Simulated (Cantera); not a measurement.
SiH2Cl2 + C3H8 + H2 + C2H4 (silicon carbide growth)

Charge: 1 mol SiH2Cl2, 0.21 mol C3H8, 440 mol H2, 0.0088 mol C2H4.

These are equilibrium values from Cantera (NASA tables, ideal gas, pure condensed phases), not measurements of a reactor. Candidate condensed phases: C, C6H6, C7H8, C8H18, Si, SiC; 109 gas species. Mutual solubility and eutectic melting of coexisting phases are not modelled. The tables' values for SiCl3 are old estimates. Rates play no part.

Stable condensed phases:

```
T in K \ P in Pa
            100    240    560   1300   3200   7500  18000  42000 100000
   2548       A      A      A      A      A      A      A      A      A
   2498       A      A      A      A      A      A      A      A      A
   2448       A      A      A      A      A      A      A      A      A
   2398       A      A      A      A      A      A      A      A      A
   2348       A      A      A      A      A      A      A      A      B
   2298       A      A      A      A      A      A      A      B      B
   2248       A      A      A      A      A      A      B      B      B
   2198       A      A      A      A      A      B      B      B      B
   2148       A      A      A      A      B      B      B      B      C
```

A: gas only; B: SiC; C: Si + SiC.
